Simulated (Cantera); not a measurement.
Adiabatic ignition

An adiabatic, constant-pressure homogeneous reactor starts with C₂H₄ : O₂ : N₂ = 1 : 5.88 : 26.5 (molar parts), equivalence ratio 0.51, at 1298 K and 9.70 bar.

Computed with Cantera and GRI-Mech 3.0 (53 species, 325 reactions). GRI-Mech 3.0 was tuned for natural gas; its chemistry of ethylene as a main component is partial and can be far from experiment.

```
t (s)     T (K)   x C₂H₄    x O₂     x H₂O    x C₂H₆    x H₂O₂
--------  -----  -------  ------  --------  --------  --------
5.00e-6    1298   0.0300   0.176  1.55e-10    <1e-12    <1e-12
1.10e-5    1298   0.0300   0.176  5.92e-10    <1e-12    <1e-12
2.43e-5    1298   0.0300   0.176   3.30e-9    <1e-12    <1e-12
5.35e-5    1298   0.0300   0.176   5.66e-8  6.42e-12  3.35e-11
0.000118   1886  7.61e-5   0.109    0.0502   4.84e-8   1.30e-6
0.000260   2321   <1e-12  0.0857    0.0583    <1e-12   2.47e-7
0.000572   2320   <1e-12  0.0856    0.0583    <1e-12   2.47e-7
0.00126    2320   <1e-12  0.0855    0.0583    <1e-12   2.47e-7
0.00278    2319   <1e-12  0.0852    0.0583    <1e-12   2.46e-7
0.00612    2316   <1e-12  0.0846    0.0583    <1e-12   2.43e-7
0.0135     2312   <1e-12  0.0835    0.0583    <1e-12   2.39e-7
0.0297     2306   <1e-12  0.0821    0.0584    <1e-12   2.34e-7
0.0654     2301   <1e-12  0.0811    0.0584    <1e-12   2.30e-7
0.144      2300   <1e-12  0.0809    0.0584    <1e-12   2.29e-7
0.318      2300   <1e-12  0.0809    0.0584    <1e-12   2.29e-7
0.700      2300   <1e-12  0.0809    0.0584    <1e-12   2.29e-7
```
x: mole fraction; the columns are a selection and need not sum to one.

```json
{
 "time_of_steepest_temperature_rise": "0.117 ms",
 "temperature at 0.700 s": "2300 K",
 "equilibrium_temperature": "2300 K",
 "x(C₂H₄) at 0.700 s": "<1e-12 (gas-phase equilibrium <1e-12)",
 "x(O₂) at 0.700 s": "0.0809 (gas-phase equilibrium 0.0809)",
 "x(H₂O) at 0.700 s": "0.0584 (gas-phase equilibrium 0.0584)"
}
```
